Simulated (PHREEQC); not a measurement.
Part of a PHREEQC output (ion-association model, wateq4f.dat) (species under 1e-09 mol/kgw left out):

```
Initial solution 1.

-----------------------------Solution composition------------------------------

	Elements           Molality       Moles

	Cl                2.300e-03   2.300e-03
	F                 1.096e-01   1.096e-01
	N(-3)             4.000e-03   4.000e-03
	Si                2.100e-03   2.100e-03

----------------------------Description of solution----------------------------

                                       pH  =   2.053      Charge balance
                                       pe  =   4.000
                        Activity of water  =   0.998
                 Ionic strength (mol/kgw)  =   1.594e-02
                       Mass of water (kg)  =   1.000e+00
                 Total alkalinity (eq/kg)  =  -1.079e-01
                       Temperature (°C)  =  20.00
                  Electrical balance (eq)  =   3.477e-12
 Percent error, 100*(Cat-|An|)/(Cat+|An|)  =   0.00
                               Iterations  =  10
                                  Total H  = 1.111279e+02
                                  Total O  = 5.550622e+01

----------------------------Distribution of species----------------------------

                                               Log       Log       Log    mole V
   Species          Molality    Activity  Molality  Activity     Gamma  cm³/mol

   H+              9.842e-03   8.842e-03    -2.007    -2.053    -0.047      0.00
   H2O             5.551e+01   9.983e-01     1.744    -0.001     0.000     18.05
Cl            2.300e-03
   Cl-             2.300e-03   2.024e-03    -2.638    -2.694    -0.056     (0)
F             1.096e-01
   HF              6.326e-02   6.349e-02    -1.199    -1.197     0.002     (0)
   H2F2            1.251e-02   1.255e-02    -1.903    -1.901     0.002     (0)
   F-              5.951e-03   5.234e-03    -2.225    -2.281    -0.056     (0)
   SiF6-2          2.100e-03   1.290e-03    -2.678    -2.889    -0.212     (0)
   HF2-            1.390e-03   1.223e-03    -2.857    -2.913    -0.056     (0)
N(-3)         4.000e-03
   NH4+            4.000e-03   3.530e-03    -2.398    -2.452    -0.054     (0)
Si            2.100e-03
   SiF6-2          2.100e-03   1.290e-03    -2.678    -2.889    -0.212     (0)

------------------------------Saturation indices-------------------------------

  Phase               SI** log IAP   log K(293 K,   1 atm)

  Chalcedony       -7.76    -11.37   -3.61  SiO2
  Cristobalite     -7.72    -11.37   -3.66  SiO2
  H2(g)           -12.11    -15.23   -3.13  H2
  H2O(g)           -1.64     -0.00    1.64  H2O
  NH3(g)          -11.67     -9.80    1.87  NH3
  O2(g)           -60.70    -63.55   -2.85  O2
  Quartz           -7.32    -11.37   -4.06  SiO2
  Silicagel        -8.30    -11.37   -3.07  SiO2
  SiO2(a)          -8.62    -11.37   -2.75  SiO2

**For a gas, SI = log10(fugacity). Fugacity = pressure * phi / 1 atm.
  For ideal gases, phi = 1.
```

### Question
What share of the F does its main species hold, and what mean charge does dissolved F carry?

### Answer
HF holds 58 % of the F; over all its species the charge per F is -0.11.

Precipitation was switched off in this run. Species that the database lacks are ignored. wateq4f.dat counts part of the HF as a dimer, H2F2, which phreeqc.dat doesn't know; its constant is uncertain. SiF6-2 is the database's only silicon fluoride. Rows of some solids may be left out of the saturation table. The pe isn't typed and stays at its default of 4, so the indices of metals, sulfur and redox gases mean little.
